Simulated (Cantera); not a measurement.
**Dilute partial oxidation**

A perfectly stirred reactor is fed with C2H4 : O2 : N2 = 0.017 : 0.01 : 1 (molar parts), equivalence ratio 5.1, at 0.859 atm; it is held at 1500 K, and followed from long to short residence time.

Model: GRI-Mech 3.0 (53 species, 325 reactions), integrated in Cantera. GRI-Mech 3.0 was tuned for natural gas; its chemistry of ethylene as a main component is partial and can be far from experiment. GRI-Mech 3.0 stops at C3 and has no aromatics, soot or wall deposition, so with more carbon than oxygen in the feed, carbon stays in small species such as C2H2 where larger ones or solid carbon would form.

```tsv
τ (s)	x C2H4	x O2	x NO	x CO	x CH4	x C2H
8.5	6.33e-5	4.42e-5	1.50e-8	0.0107	0.00123	5.83e-9
2.5	9.63e-5	9.36e-5	2.52e-8	0.00978	0.00115	1.02e-8
0.75	0.000157	0.000177	4.37e-8	0.00932	0.00103	1.86e-8
0.22	0.000269	0.000317	8.20e-8	0.00913	0.000912	3.44e-8
0.067	0.000463	0.000537	1.54e-7	0.00907	0.000825	6.19e-8
0.020	0.000825	0.000896	2.71e-7	0.00901	0.000766	1.09e-7
0.0059	0.00153	0.00148	4.16e-7	0.00880	0.000726	1.81e-7
0.0018	0.00290	0.00239	5.24e-7	0.00823	0.000672	2.77e-7
0.00052	0.00551	0.00384	5.22e-7	0.00686	0.000544	3.93e-7
```
x: mole fraction; the columns are a selection and need not sum to one.
